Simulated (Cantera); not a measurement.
Input: 1 mol CH3Cl, 0.056 mol Si, a varied amount of H2, equilibrated at 1.00 bar.

These are equilibrium values from Cantera (NASA tables, ideal gas, pure condensed phases), not measurements of a reactor. Candidate condensed phases: C, C6H6, C7H8, C8H18, Si, SiC; 109 gas species. The tables' values for SiCl3 are old estimates. Equilibrium is a limit: real reactors are often held back by kinetics, nucleation or transport.

Task: What condenses at these points (T in °C, n(H2) in mol): (1425, 8.2); (1875, 1.1); (1350, 3); (1200, 4.9); (1350, 0.38)?

Result: 
```tsv
T (°C)	n(H2) in mol	condensed phases	Si condensed (%)
1425	8.2	C + SiC	88.7
1875	1.1	C	0.0
1350	3	C + SiC	74.8
1200	4.9	C + SiC	84.5
1350	0.38	C + SiC	10.9
```
